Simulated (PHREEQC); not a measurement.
PHREEQC input (ion-association model, phreeqc.dat):

```
SOLUTION 1
  temp 20
  units mmol/kgw
  pH 7 charge
  C(4) 8.01
  Li 16.02
END
```

Output (species under 1e-08 mol/kgw left out):

```
Initial solution 1.

-----------------------------Solution composition------------------------------

	Elements           Molality       Moles

	C(4)              8.010e-03   8.010e-03
	Li                1.602e-02   1.602e-02

----------------------------Description of solution----------------------------

                                       pH  =  11.071      Charge balance
                                       pe  =   4.000
    Specific Conductance (µS/cm,  20°C)  = 1417
                        Density (g/cm³)  =   0.99885
                               Volume (L)  =   1.00176
                        Activity of water  =   1.000
                 Ionic strength (mol/kgw)  =   2.309e-02
                       Mass of water (kg)  =   1.000e+00
                 Total alkalinity (eq/kg)  =   1.602e-02
                       Total CO2 (mol/kg)  =   8.010e-03
                       Temperature (°C)  =  20.00
                  Electrical balance (eq)  =  -9.251e-13
 Percent error, 100*(Cat-|An|)/(Cat+|An|)  =  -0.00
                               Iterations  =   8
                                  Total H  = 1.110143e+02
                                  Total O  = 5.553118e+01

----------------------------Distribution of species----------------------------

                                               Log       Log       Log    mole V
   Species          Molality    Activity  Molality  Activity     Gamma  cm³/mol

   OH-             9.377e-04   8.065e-04    -3.028    -3.093    -0.065     -4.20
   H2O             5.551e+01   9.996e-01     1.744    -0.000     0.000     18.05
C(4)          8.010e-03
   CO3-2           7.072e-03   4.048e-03    -2.150    -2.393    -0.242     -5.29
   HCO3-           9.377e-04   8.156e-04    -3.028    -3.089    -0.061     24.44
   CO2             1.659e-08   1.668e-08    -7.780    -7.778     0.002     34.19
Li            1.602e-02
   Li+             1.602e-02   1.398e-02    -1.795    -1.855    -0.059     -1.16

------------------------------Saturation indices-------------------------------

  Phase               SI** log IAP   log K(293 K,   1 atm)

  CO2(g)           -6.37     -7.78   -1.41  CO2
  H2(g)           -30.18    -33.27   -3.09  H2
  H2O(g)           -1.63     -0.00    1.63  H2O
  O2(g)           -24.63    -27.48   -2.85  O2

**For a gas, SI = log10(fugacity). Fugacity = pressure * phi / 1 atm.
  For ideal gases, phi = 1.
```

This is a speciation only: nothing precipitates in the calculation. Rows of some solids may be left out of the saturation table. The pe isn't typed and stays at its default of 4, so the indices of metals, sulfur and redox gases mean little.
